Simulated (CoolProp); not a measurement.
A simple Rankine cycle with R1234ze(E): condensing at 314.15 K, boiler at 2.18 MPa, turbine inlet 419 K, turbine efficiency 0.8, pump efficiency 0.7, no recuperator. Each further row changes one setting.

The numbers come from the reference Helmholtz-energy equation of state, Thol 2016 in CoolProp.

```csv
case,thermal efficiency (%),net work (kJ/kg),heat in (kJ/kg),turbine exit temperature (K),volume ratio over the turbine
as stated,7.7,19.2,250,387.7,2.84
condensing temperature 306.15 K,9.0,23.5,261,381.9,3.54
boiler pressure 1.53 MPa,5.2,13.4,257,399.7,1.95
turbine efficiency 0.7,6.6,16.5,250,390.2,2.86
```
